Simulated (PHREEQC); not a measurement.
Predominance of As at 25 °C: total As 4e-07 mol/kgw, P 0.021, Cl 0.019, in an inert sodium salt; pH is set by adding NaOH or an inert acid, and the ionic strength runs from 0.12 to 0.36 mol/kgw over the map. No CO2 enters from the air. The second axis is pe, inside the stability field of water, with full redox equilibrium. Only these solids could form: Arsenolite, As_native.  Each point names the form that holds most of the As.

All values are PHREEQC results (ion-association model, wateq4f.dat), not measurements.

Problem. Which form predominates at each of these points? (1) pH 1, pe 18 (Eh 1.06 V); (2) pH 1, pe 5 (Eh 0.30 V); (3) pH 9, pe 2 (Eh 0.12 V); (4) pH 10, pe 6 (Eh 0.35 V); (5) pH 4, pe 2 (Eh 0.12 V); (6) pH 5, pe 7 (Eh 0.41 V).

Solution. (1) H3AsO4 (aq); (2) H3AsO3 (aq); (3) HAsO4-2; (4) HAsO4-2; (5) H3AsO3 (aq); (6) H2AsO4-.

Phases and species missing from the database can't appear, and slow reactions may keep a real system off this map. H3PO4, which wateq4f.dat lacks, is added to it with the constant of phreeqc.dat. Bromine and chlorine redox is not in the database.
